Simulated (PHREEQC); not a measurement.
Part of a PHREEQC output (ion-association model, phreeqc.dat) (species under 1e-09 mol/kgw left out):

```
Initial solution 1.

-----------------------------Solution composition------------------------------

	Elements           Molality       Moles

	N(-3)             1.100e-02   1.100e-02
	P                 1.700e-01   1.700e-01

----------------------------Description of solution----------------------------

                                       pH  =   1.589      Charge balance
                                       pe  =   4.000
    Specific Conductance (µS/cm,  25°C)  = 11061
                        Density (g/cm³)  =   1.00613
                               Volume (L)  =   1.01065
                        Activity of water  =   0.996
                 Ionic strength (mol/kgw)  =   4.090e-02
                       Mass of water (kg)  =   1.000e+00
                 Total alkalinity (eq/kg)  =  -1.590e-01
                       Temperature (°C)  =  25.00
                  Electrical balance (eq)  =  -2.278e-10
 Percent error, 100*(Cat-|An|)/(Cat+|An|)  =  -0.00
                               Iterations  =  11
                                  Total H  = 1.115554e+02
                                  Total O  = 5.618622e+01

----------------------------Distribution of species----------------------------

                                               Log       Log       Log    mole V
   Species          Molality    Activity  Molality  Activity     Gamma  cm³/mol

   H+              2.990e-02   2.577e-02    -1.524    -1.589    -0.065      0.00
   H2O             5.551e+01   9.964e-01     1.744    -0.002     0.000     18.07
N(-3)         1.100e-02
   NH4+            1.100e-02   8.973e-03    -1.959    -2.047    -0.088     18.10
P             1.700e-01
   H3PO4           1.291e-01   1.303e-01    -0.889    -0.885     0.004     47.41
   H2PO4-          4.090e-02   3.434e-02    -1.388    -1.464    -0.076     33.41
   HPO4-2          1.688e-07   8.273e-08    -6.773    -7.082    -0.310      7.35

------------------------------Saturation indices-------------------------------

  Phase               SI** log IAP   log K(298 K,   1 atm)

  H2(g)           -11.23    -14.33   -3.10  H2
  H2O(g)           -1.50     -0.00    1.50  H2O
  NH3(g)          -11.50     -9.70    1.80  NH3
  O2(g)           -60.84    -63.73   -2.89  O2

**For a gas, SI = log10(fugacity). Fugacity = pressure * phi / 1 atm.
  For ideal gases, phi = 1.
```

Task: What share of the P does its main species hold, and what mean charge does dissolved P carry?

Result: H3PO4 holds 76 % of the P; over all its species the charge per P is -0.24.

No solid was allowed to form. Rows of some solids may be left out of the saturation table. The pe isn't typed and stays at its default of 4, so the indices of metals, sulfur and redox gases mean little.
